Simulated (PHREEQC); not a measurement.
Part of a PHREEQC output (ion-association model, wateq4f.dat) (species under 1e-09 mol/kgw left out):

```
Initial solution 1.

-----------------------------Solution composition------------------------------

	Elements           Molality       Moles

	As(5)             2.500e-03   2.500e-03
	Na                5.000e-03   5.000e-03
	S(6)              2.105e-02   2.105e-02
	Zn                5.000e-05   5.000e-05

----------------------------Description of solution----------------------------

                                       pH  =   1.644      Charge balance
                                       pe  =   4.000
                        Activity of water  =   0.999
                 Ionic strength (mol/kgw)  =   4.093e-02
                       Mass of water (kg)  =   1.000e+00
                 Total alkalinity (eq/kg)  =  -3.950e-02
                       Temperature (°C)  =  20.00
                  Electrical balance (eq)  =  -3.259e-13
 Percent error, 100*(Cat-|An|)/(Cat+|An|)  =  -0.00
                               Iterations  =   9
                                  Total H  = 1.110569e+02
                                  Total O  = 5.560042e+01

----------------------------Distribution of species----------------------------

                                               Log       Log       Log    mole V
   Species          Molality    Activity  Molality  Activity     Gamma  cm³/mol

   H+              2.629e-02   2.268e-02    -1.580    -1.644    -0.064      0.00
   H2O             5.551e+01   9.991e-01     1.744    -0.000     0.000     18.05
As(5)         2.500e-03
   H3AsO4          1.952e-03   1.970e-03    -2.710    -2.705     0.004     (0)
   H2AsO4-         5.481e-04   4.571e-04    -3.261    -3.340    -0.079     (0)
   HAsO4-2         2.820e-09   1.364e-09    -8.550    -8.865    -0.316     (0)
Na            5.000e-03
   Na+             4.888e-03   4.086e-03    -2.311    -2.389    -0.078     (0)
   NaSO4-          1.118e-04   9.400e-05    -3.952    -4.027    -0.075     (0)
S(6)          2.105e-02
   HSO4-           1.126e-02   9.393e-03    -1.948    -2.027    -0.079     (0)
   SO4-2           9.656e-03   4.740e-03    -2.015    -2.324    -0.309     (0)
   NaSO4-          1.118e-04   9.400e-05    -3.952    -4.027    -0.075     (0)
   ZnSO4           1.702e-05   1.718e-05    -4.769    -4.765     0.004     (0)
   Zn(SO4)2-2      1.424e-06   6.884e-07    -5.847    -6.162    -0.316     (0)
Zn            5.000e-05
   Zn+2            3.156e-05   1.608e-05    -4.501    -4.794    -0.293     (0)
   ZnSO4           1.702e-05   1.718e-05    -4.769    -4.765     0.004     (0)
   Zn(SO4)2-2      1.424e-06   6.884e-07    -5.847    -6.162    -0.316     (0)

------------------------------Saturation indices-------------------------------

  Phase               SI** log IAP   log K(293 K,   1 atm)

  As2O5(cr)       -13.73     -5.41    8.32  As2O5
  Bianchite        -5.36     -7.12   -1.76  ZnSO4:6H2O
  Goslarite        -5.12     -7.12   -2.00  ZnSO4:7H2O
  H2(g)           -11.29    -14.42   -3.13  H2
  H2O(g)           -1.64     -0.00    1.64  H2O
  Mirabilite       -5.75     -7.11   -1.35  Na2SO4:10H2O
  O2(g)           -62.33    -65.19   -2.85  O2
  Thenardite       -6.93     -7.10   -0.17  Na2SO4
  Zincite(c)      -12.92     -1.51   11.41  ZnO
  Zincosite       -10.37     -7.12    3.25  ZnSO4
  Zn(OH)2-a       -13.96     -1.51   12.45  Zn(OH)2
  Zn(OH)2-b       -13.26     -1.51   11.75  Zn(OH)2
  Zn(OH)2-c       -13.71     -1.51   12.20  Zn(OH)2
  Zn(OH)2-e       -13.01     -1.51   11.50  Zn(OH)2
  Zn(OH)2-g       -13.22     -1.51   11.71  Zn(OH)2
  Zn2(OH)2SO4     -16.12     -8.62    7.50  Zn2(OH)2SO4
  Zn3O(SO4)2      -35.54    -15.74   19.80  ZnO:2ZnSO4
  Zn4(OH)6SO4     -40.04    -11.64   28.40  Zn4(OH)6SO4
  ZnMetal         -39.01    -12.79   26.22  Zn
  ZnO(a)          -12.82     -1.51   11.31  ZnO
  ZnSO4:H2O        -6.68     -7.12   -0.44  ZnSO4:H2O

**For a gas, SI = log10(fugacity). Fugacity = pressure * phi / 1 atm.
  For ideal gases, phi = 1.
```

Problem. What share of the Zn does its main species hold, and what mean charge does dissolved Zn carry?

Solution. Zn+2 holds 63 % of the Zn; over all its species the charge per Zn is 1.21.

Precipitation was switched off in this run. Species that the database lacks are ignored. The database has no arsenate complexes of Zn. Rows of some solids may be left out of the saturation table. The pe isn't typed and stays at its default of 4, so the indices of metals, sulfur and redox gases mean little.
